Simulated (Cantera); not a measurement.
A Cantera script and what it prints.

```python
import numpy as np
import cantera as ct

gas_names = """
    F FO FO2 F2 F2O FS2F,fluorodisu O O2 O3 S SF SF2 SF3 SF4 SF5 SF6 SO SOF2 SO2 SO2F2 SO3 S2
    S2F2,thiothiony S2O S8
""".split()
cond_names = """
    S(cr1) S(cr2) S(L)
""".split()


# ... load() reads the species with a 1 bar reference pressure and builds the phases ...
atoms = {
    'SF6': {'S': 1, 'F': 6},
    'O2': {'O': 2},
}
top_T = {}  # K; cautious upper limits of use, not melting points


# ... equilibrate(T, P, feed) seeds the gas with the atoms and calls Mixture.equilibrate('TP', solver="vcs", rtol=1e-11, max_steps=5000) ...
results = []
feed = {'SF6': 1, 'O2': 0.91}  # mol
T = 1225  # K
for P in [10, 200, 3900, 77000, 1500000, 30000000]:
    mix = equilibrate(T, P, feed)
    results.append((T, P, feed, dict(zip(mix.species_names, mix.species_moles))))
    x = sorted(zip(gas.X, gas.species_names), reverse=True)
    print(f"T = {T:g} K  P = {P:g} Pa  gas = {mix.phase_moles(0):.4g} mol")
    print("   x: " + "  ".join(f"{s} {v:.3e}" for v, s in x if v > 0.001))
    print("   condensed (mol): " + ("  ".join(f"{mix.phase(i).name} {mix.phase_moles(i):.4g}"
          for i in range(1, mix.n_phases) if mix.phase_moles(i) > 1e-12) or "none"))
```

Result:

```
T = 1225 K  P = 10 Pa  gas = 4.244 mol
   x: F 7.196e-01  SO2F2 1.657e-01  SF6 4.953e-02  O2 4.462e-02  SF4 1.228e-02  SOF2 7.935e-03
   condensed (mol): none
T = 1225 K  P = 200 Pa  gas = 2.373 mol
   x: SF6 3.556e-01  O2 3.196e-01  F 2.587e-01  SO2F2 6.375e-02  SF4 1.706e-03
   condensed (mol): none
T = 1225 K  P = 3900 Pa  gas = 1.984 mol
   x: SF6 4.914e-01  O2 4.462e-01  F 4.948e-02  SO2F2 1.240e-02
   condensed (mol): none
T = 1225 K  P = 77000 Pa  gas = 1.922 mol
   x: SF6 5.180e-01  O2 4.712e-01  F 8.395e-03  SO2F2 2.164e-03
   condensed (mol): none
T = 1225 K  P = 1.5e+06 Pa  gas = 1.912 mol
   x: SF6 5.226e-01  O2 4.755e-01  F 1.395e-03
   condensed (mol): none
T = 1225 K  P = 3e+07 Pa  gas = 1.91 mol
   x: SF6 5.234e-01  O2 4.762e-01
   condensed (mol): none
```

Equilibrium computed with Cantera from the NASA thermochemical tables; the gas is ideal and each condensed phase is pure. The ideal-gas law is rough above about 30 bar. The tables' values for SOF2, SF3, SF5 are old estimates; treat these amounts as uncertain.
